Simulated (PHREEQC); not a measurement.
Synthetic water in mg/kgw, 25 °C, pH 4.11, pe 9:

```
constituent  mg/kgw
-----------  ------
Na             1830
K               143
Ca             2.12
Mg             26.6
Cl              944
S(6) as SO4    2970
Cu(2)           160
Zn             11.2
N(5) as NO3    1.69
Fe(3)          14.3
Mn(2)         0.931
```

Valence states are taken as typed.

All values are PHREEQC results (ion-association model, phreeqc.dat), not measurements.

Question: Give the saturation index SI = log(IAP/K) of Goethite (FeOOH), Jarosite-K (KFe3(SO4)2(OH)6), Gypsum (CaSO4:2H2O), Sylvite (KCl), Fe(OH)3(a) (Fe(OH)3), Hematite (Fe2O3), before anything precipitates. Which could form?

Answer: Goethite +6.81; Jarosite-K +7.64; Gypsum -2.36; Sylvite -5.18; Fe(OH)3(a) +0.91; Hematite +15.62. Supersaturated: Goethite, Jarosite-K, Fe(OH)3(a), Hematite. (pH 4.11.)
